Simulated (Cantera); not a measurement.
Cantera with NASA thermochemical tables; ideal gases at 1 bar, condensed phases pure. Values are per mole of reaction as written; species without (g) are pure solids or liquids, kept so even where they would boil at 1 bar.

6 CrN + 8 NO2(g) = 7 N2O(g) + 3 Cr2O3

```
T (K)    ΔH° (kJ)   ΔS° (J/K)    ΔG° (kJ)     log10 K
-----  ----------  ----------  ----------  ----------
300       -2403.8      -365.0     -2294.3      399.47
575    (withheld)  (withheld)  (withheld)  (withheld)
600    (withheld)  (withheld)  (withheld)  (withheld)
625    (withheld)  (withheld)  (withheld)  (withheld)
650       -2395.1      -345.8     -2170.3      174.41
675       -2394.5      -344.8     -2161.7      167.28
```

Q: What belongs in the gaps?

A: 
- 575, ΔH° (kJ): -2397.1
- 575, ΔS° (J/K): -349.0
- 575, ΔG° (kJ): -2196.4
- 575, log10 K: 199.52
- 600, ΔH° (kJ): -2396.4
- 600, ΔS° (J/K): -347.9
- 600, ΔG° (kJ): -2187.7
- 600, log10 K: 190.45
- 625, ΔH° (kJ): -2395.8
- 625, ΔS° (J/K): -346.9
- 625, ΔG° (kJ): -2179.0
- 625, log10 K: 182.11
